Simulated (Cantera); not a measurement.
Cantera run:

```python
import numpy as np
import cantera as ct

gas_names = """
    H HO2 H2 H2O H2O2 O OH O2 O3 Si SiH SiH2 SiH3 SiH4 SiO SiO2 Si2 Si3
""".split()
cond_names = """
    H2O(s) H2O(L) Si(cr) Si(L) SiO2(Lqz) SiO2(hqz) SiO2(L)
""".split()


# ... load() reads the species with a 1 bar reference pressure and builds the phases ...
atoms = {
    'SiO2': {'Si': 1, 'O': 2},
    'H2': {'H': 2},
}
top_T = {}  # K; cautious upper limits of use, not melting points


# ... equilibrate(T, P, feed) seeds the gas with the atoms and calls Mixture.equilibrate('TP', solver="vcs", rtol=1e-11, max_steps=5000) ...
results = []
P = 27  # Pa
for T in [1400, 1450, 1500, 1550, 1600, 1650, 1700, 1750, 1800, 1850, 1900, 1950, 2000, 2050]:
    for m in [34, 50, 75, 110, 170, 250, 370, 540, 810, 1200]:
        feed = {'SiO2': 1, 'H2': m}  # mol
        mix = equilibrate(T, P, feed)
        results.append((T, P, feed, dict(zip(mix.species_names, mix.species_moles))))

for T, P, feed, n in results:
    print(f"{T:7g} {feed['H2']:10.4g}  " + (" + ".join(c for c in cond_names if n.get(c, 0) > 1e-12) or "gas only"))
```

Result:

```
   1400         34  SiO2(hqz)
   1400         50  SiO2(hqz)
   1400         75  SiO2(hqz)
   1400        110  SiO2(hqz)
   1400        170  SiO2(hqz)
   1400        250  SiO2(hqz)
   1400        370  SiO2(hqz)
   1400        540  SiO2(hqz)
   1400        810  SiO2(hqz)
   1400       1200  SiO2(hqz)
   1450         34  SiO2(hqz)
   1450         50  SiO2(hqz)
   1450         75  SiO2(hqz)
   1450        110  SiO2(hqz)
   1450        170  SiO2(hqz)
   1450        250  SiO2(hqz)
   1450        370  SiO2(hqz)
   1450        540  SiO2(hqz)
   1450        810  SiO2(hqz)
   1450       1200  gas only
   1500         34  SiO2(hqz)
   1500         50  SiO2(hqz)
   1500         75  SiO2(hqz)
   1500        110  SiO2(hqz)
   1500        170  SiO2(hqz)
   1500        250  SiO2(hqz)
   1500        370  SiO2(hqz)
   1500        540  gas only
   1500        810  gas only
   1500       1200  gas only
   1550         34  SiO2(hqz)
   1550         50  SiO2(hqz)
   1550         75  SiO2(hqz)
   1550        110  SiO2(hqz)
   1550        170  SiO2(hqz)
   1550        250  gas only
   1550        370  gas only
   1550        540  gas only
   1550        810  gas only
   1550       1200  gas only
   1600         34  SiO2(hqz)
   1600         50  SiO2(hqz)
   1600         75  SiO2(hqz)
   1600        110  gas only
   1600        170  gas only
   1600        250  gas only
   1600        370  gas only
   1600        540  gas only
   1600        810  gas only
   1600       1200  gas only
   1650         34  SiO2(hqz)
   1650         50  SiO2(hqz)
   1650         75  gas only
   1650        110  gas only
   1650        170  gas only
   1650        250  gas only
   1650        370  gas only
   1650        540  gas only
   1650        810  gas only
   1650       1200  gas only
   1700         34  gas only
   1700         50  gas only
   1700         75  gas only
   1700        110  gas only
   1700        170  gas only
   1700        250  gas only
   1700        370  gas only
   1700        540  gas only
   1700        810  gas only
   1700       1200  gas only
   1750         34  gas only
   1750         50  gas only
   1750         75  gas only
   1750        110  gas only
   1750        170  gas only
   1750        250  gas only
   1750        370  gas only
   1750        540  gas only
   1750        810  gas only
   1750       1200  gas only
   1800         34  gas only
   1800         50  gas only
   1800         75  gas only
   1800        110  gas only
   1800        170  gas only
   1800        250  gas only
   1800        370  gas only
   1800        540  gas only
   1800        810  gas only
   1800       1200  gas only
   1850         34  gas only
   1850         50  gas only
   1850         75  gas only
   1850        110  gas only
   1850        170  gas only
   1850        250  gas only
   1850        370  gas only
   1850        540  gas only
   1850        810  gas only
   1850       1200  gas only
   1900         34  gas only
   1900         50  gas only
   1900         75  gas only
   1900        110  gas only
   1900        170  gas only
   1900        250  gas only
   1900        370  gas only
   1900        540  gas only
   1900        810  gas only
   1900       1200  gas only
   1950         34  gas only
   1950         50  gas only
   1950         75  gas only
   1950        110  gas only
   1950        170  gas only
   1950        250  gas only
   1950        370  gas only
   1950        540  gas only
   1950        810  gas only
   1950       1200  gas only
   2000         34  gas only
   2000         50  gas only
   2000         75  gas only
   2000        110  gas only
   2000        170  gas only
   2000        250  gas only
   2000        370  gas only
   2000        540  gas only
   2000        810  gas only
   2000       1200  gas only
   2050         34  gas only
   2050         50  gas only
   2050         75  gas only
   2050        110  gas only
   2050        170  gas only
   2050        250  gas only
   2050        370  gas only
   2050        540  gas only
   2050        810  gas only
   2050       1200  gas only
```

Equilibrium computed with Cantera from the NASA thermochemical tables; the gas is ideal and each condensed phase is pure. The tables hold silica as quartz up to 1696 K and as liquid above; real silica turns to tridymite and cristobalite and melts near 1996 K.
